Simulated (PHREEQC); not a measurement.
Part of a PHREEQC output (ion-association model, phreeqc.dat) (species under 1e-09 mol/kgw left out):

```
Initial solution 1.

-----------------------------Solution composition------------------------------

	Elements           Molality       Moles

	Al                2.400e-04   2.400e-04
	Cl                1.967e-01   1.967e-01
	Cu(2)             9.800e-02   9.800e-02
	N(5)              9.400e-02   9.400e-02

----------------------------Description of solution----------------------------

                                       pH  =   1.136      Charge balance
                                       pe  =   4.000
    Specific Conductance (µS/cm,  12°C)  = 32906
                        Density (g/cm³)  =   1.01478
                               Volume (L)  =   1.00429
                        Activity of water  =   0.992
                 Ionic strength (mol/kgw)  =   3.755e-01
                       Mass of water (kg)  =   1.000e+00
                 Total alkalinity (eq/kg)  =  -9.400e-02
                       Temperature (°C)  =  12.00
                  Electrical balance (eq)  =   3.388e-14
 Percent error, 100*(Cat-|An|)/(Cat+|An|)  =   0.00
                               Iterations  =  13
                                  Total H  = 1.111064e+02
                                  Total O  = 5.578822e+01

----------------------------Distribution of species----------------------------

                                               Log       Log       Log    mole V
   Species          Molality    Activity  Molality  Activity     Gamma  cm³/mol

   H+              9.400e-02   7.309e-02    -1.027    -1.136    -0.109      0.00
   H2O             5.551e+01   9.919e-01     1.744    -0.004     0.000     18.03
Al            2.400e-04
   Al+3            2.400e-04   2.493e-05    -3.620    -4.603    -0.983    -39.83
   AlOH+2          5.459e-09   1.408e-09    -8.263    -8.851    -0.588    -26.39
Cl            1.967e-01
   Cl-             1.896e-01   1.279e-01    -0.722    -0.893    -0.171     18.00
   CuCl+           6.626e-03   4.480e-03    -2.179    -2.349    -0.170      5.43
   CuCl2           2.437e-04   2.657e-04    -3.613    -3.576     0.038     12.56
   CuCl3-          1.402e-07   9.480e-08    -6.853    -7.023    -0.170     (0)
Cu(2)         9.800e-02
   Cu+2            9.113e-02   2.531e-02    -1.040    -1.597    -0.556    -25.61
   CuCl+           6.626e-03   4.480e-03    -2.179    -2.349    -0.170      5.43
   CuCl2           2.437e-04   2.657e-04    -3.613    -3.576     0.038     12.56
   CuCl3-          1.402e-07   9.480e-08    -6.853    -7.023    -0.170     (0)
   CuOH+           5.081e-09   3.435e-09    -8.294    -8.464    -0.170     (0)
N(5)          9.400e-02
   NO3-            9.400e-02   6.052e-02    -1.027    -1.218    -0.191     28.53

------------------------------Saturation indices-------------------------------

  Phase               SI** log IAP   log K(285 K,   1 atm)

  Al(OH)3(a)      -12.89     -1.21   11.69  Al(OH)3
  Gibbsite        -10.08     -1.21    8.87  Al(OH)3
  H2(g)           -10.30    -13.36   -3.06  H2
  H2O(g)           -1.86     -0.00    1.85  H2O
  O2(g)           -67.26    -70.05   -2.78  O2

**For a gas, SI = log10(fugacity). Fugacity = pressure * phi / 1 atm.
  For ideal gases, phi = 1.
```

Problem. What share of the Cu does its main species hold, and what mean charge does dissolved Cu carry?

Solution. Cu+2 holds 93 % of the Cu; over all its species the charge per Cu is 1.93.

No solid was allowed to form. Constants without temperature data keep their 25 °C values here. Rows of some solids may be left out of the saturation table. The pe isn't typed and stays at its default of 4, so the indices of metals, sulfur and redox gases mean little. Solids whose constants lack an enthalpy keep their 25 °C log K in the table.
